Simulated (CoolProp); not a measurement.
Properties of CF3OCH3 (HFE-143m) at several states.

Computed with CoolProp (reference Helmholtz-energy equation of state, Akasaka 2012).

| T (°C) | p (kPa) | phase | density (kg/m³) | isothermal compressibility (1/MPa) |
|---|---|---|---|---|
| 35.45 | 2930 | liquid | ? | ? |
| 52.75 | 7200 | liquid | 1041 | ? |
| 138.15 | 299 | gas | 8.950 | 3.423 |
| 14.15 | 7200 | liquid | 1157 | 0.003365 |

Q: Fill in the missing entries.

A: 
- 35.45, density (kg/m³): 1071
- 35.45, isothermal compressibility (1/MPa): 0.006000
- 52.75, isothermal compressibility (1/MPa): 0.006592
